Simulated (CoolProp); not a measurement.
The fluid at 293.15 K and 0.342 MPa flows at 0.24 m/s in a round tube of 100 mm bore and 15 µm roughness, fully developed (64/Re and Nu = 3.66 if laminar; Colebrook and Gnielinski if turbulent). The same conditions are run with several fluids, on thermodynamics alone (safety and materials aside).

The numbers come from the reference Helmholtz-energy equation of state of each fluid (normal hydrogen: Leachman 2009; R125: Lemmon 2005; R22: Kamei 1995; R407C: Lemmon 2003; CHF3 (R23): Penoncello 2003) in CoolProp. Blends and air are pseudo-pure fits.

```
fluid            Reynolds number  Darcy friction factor  pressure drop (Pa/m)  heat-transfer coefficient (W/(m² K))  mass flow (kg/h)
---------------  ---------------  ---------------------  --------------------  ------------------------------------  ----------------
normal hydrogen              770                 0.0831               0.00676                                  6.72              1.92
R125                       33600                 0.0233                 0.120                                  11.2               121
R22                        22700                 0.0254                0.0940                                  7.07              87.1
R407C                      25600                 0.0247                0.0917                                  8.94              87.3
CHF3 (R23)                 16500                 0.0274                0.0798                                  6.52              68.6
```

Transport values come from each fluid's own correlations; those of R22 are estimates that may be off by 10 % or more.
